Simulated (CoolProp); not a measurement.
A single-stage vapour-compression cycle with the fluid: evaporating at 269.15 K (dew point), condensing at 336.15 K (bubble point), superheat 8 K, subcooling 2 K, compressor efficiency 0.6, no pressure losses. The same conditions are run with several fluids, on thermodynamics alone (safety and materials aside).

Computed with CoolProp (reference Helmholtz-energy equation of state of each fluid (R113: Marx 1992; cyclopentane: Gedanitz 2015; R1233zd(E): Akasaka 2022; R1336mzz(Z): McLinden 2020; R365MFC: Lemmon 2016; R1234yf: Lemmon 2022)).

**Question.** Rank R113, cyclopentane, R1233zd(E), R1336mzz(Z), R365MFC, R1234yf by cooling COP, highest first.

**Answer.** cyclopentane (1.99), R113 (1.85), R1233zd(E) (1.83), R365MFC (1.74), R1336mzz(Z) (1.72), R1234yf (1.43)

| fluid | pressure ratio | discharge temperature (K) | refrigerating effect (kJ/kg) | volumetric capacity (kJ/m³) |
|---|---|---|---|---|
| R113 | 13.3 | 364.6 | 105 | 106 |
| cyclopentane | 13.3 | 395.1 | 316 | 113 |
| R1233zd(E) | 10.5 | 372.1 | 133 | 311 |
| R1336mzz(Z) | 13.2 | 354.0 | 108 | 158 |
| R365MFC | 14.3 | 352.1 | 125 | 123 |
| R1234yf | 6.38 | 356.9 | 80.9 | 1200 |
